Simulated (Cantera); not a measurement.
An isothermal, constant-pressure homogeneous reactor starts with C2H4 : O2 : N2 = 0.0026 : 0.011 : 1 (molar parts), equivalence ratio 0.71, at 975 K and 10.0 bar. Integrator tolerance rtol = 1e-08.

Cantera simulation using GRI-Mech 3.0 (53 species, 325 reactions); the numbers are that mechanism's predictions, not measurements. GRI-Mech 3.0 was tuned for natural gas; its chemistry of ethylene as a main component is partial and can be far from experiment. Below about 1000 K GRI-Mech 3.0 lacks low-temperature oxidation paths.

Task: What does this change do: temperature 975 to 1525 K?

Result: 
```json
[
 {"quantity": "x(C2H4) at 3.00 s", "before": "1.48e-6 (gas-phase equilibrium <1e-12)", "after": "<1e-12 (gas-phase equilibrium <1e-12)"},
 {"quantity": "x(O2) at 3.00 s", "before": "0.00425 (gas-phase equilibrium 0.00316)", "after": "0.00315 (gas-phase equilibrium 0.00306)"},
 {"quantity": "x(HCN) at 3.00 s", "before": "<1e-12 (gas-phase equilibrium <1e-12)", "after": "<1e-12 (gas-phase equilibrium <1e-12)"},
 {"quantity": "x(C2H2) at 3.00 s", "before": "2.53e-7 (gas-phase equilibrium <1e-12)", "after": "<1e-12 (gas-phase equilibrium <1e-12)"},
 {"quantity": "x(HCO) at 3.00 s", "before": "1.02e-12 (gas-phase equilibrium <1e-12)", "after": "<1e-12 (gas-phase equilibrium <1e-12)"},
 {"quantity": "x(CH2CO) at 3.00 s", "before": "1.44e-6 (gas-phase equilibrium <1e-12)", "after": "<1e-12 (gas-phase equilibrium <1e-12)"}
]
```

Task: What does this change do: pressure from 10.0 bar to 5.00 bar?

Result: 
```csv
quantity,before,after
x(C2H4) at 3.00 s,1.48e-6 (gas-phase equilibrium <1e-12),1.24e-6 (gas-phase equilibrium <1e-12)
x(O2) at 3.00 s,0.00425 (gas-phase equilibrium 0.00316),0.00452 (gas-phase equilibrium 0.00316)
x(HCN) at 3.00 s,<1e-12 (gas-phase equilibrium <1e-12),1.38e-12 (gas-phase equilibrium <1e-12)
x(C2H2) at 3.00 s,2.53e-7 (gas-phase equilibrium <1e-12),8.84e-8 (gas-phase equilibrium <1e-12)
x(HCO) at 3.00 s,1.02e-12 (gas-phase equilibrium <1e-12),3.53e-12 (gas-phase equilibrium <1e-12)
x(CH2CO) at 3.00 s,1.44e-6 (gas-phase equilibrium <1e-12),1.85e-6 (gas-phase equilibrium <1e-12)
```
